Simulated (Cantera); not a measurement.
**Counterflow diffusion flame**

A counterflow diffusion flame at 2.80 bar, nozzles 20 mm apart: fuel side 71.9 % C2H6, 28.1 % N2 at 300 K, oxidiser side 19.0 % O2, 81.0 % N2 at 750 K, fuel mass flux 1.9 times the oxidiser's; mixture-averaged transport, no radiation.

Cantera simulation using GRI-Mech 3.0 (53 species, 325 reactions); the numbers are that mechanism's predictions, not measurements. GRI-Mech 3.0 has no aromatics or soot, which form on the fuel side of real flames. The maximum strain rate includes the flame's own expansion and is several times the mean.

| oxidiser flux (kg/m²/s) | max strain (1/s) | mean strain (1/s) | T max (K) | peak x OH | peak x H | peak x NO | peak x CO | peak x C2H2 |
|---|---|---|---|---|---|---|---|---|
| 0.7 | 277 | 47.2 | 2193 | 0.00636 | 0.00241 | 0.000327 | 0.0521 | 0.0382 |
| 1.1 | 426 | 74.1 | 2168 | 0.00655 | 0.00268 | 0.000304 | 0.0518 | 0.0361 |
| 1.6 | 609 | 108 | 2148 | 0.00670 | 0.00293 | 0.000284 | 0.0517 | 0.0342 |
| 2.5 | 929 | 168 | 2124 | 0.00685 | 0.00325 | 0.000258 | 0.0520 | 0.0318 |
| 3.8 | 1380 | 256 | 2097 | 0.00687 | 0.00353 | 0.000228 | 0.0523 | 0.0294 |
| 5.8 | 2040 | 391 | 2067 | 0.00678 | 0.00378 | 0.000192 | 0.0529 | 0.0267 |
| 8.9 | 3030 | 600 | 2032 | 0.00655 | 0.00397 | 0.000152 | 0.0538 | 0.0236 |
x: mole fraction; the columns are a selection and need not sum to one.
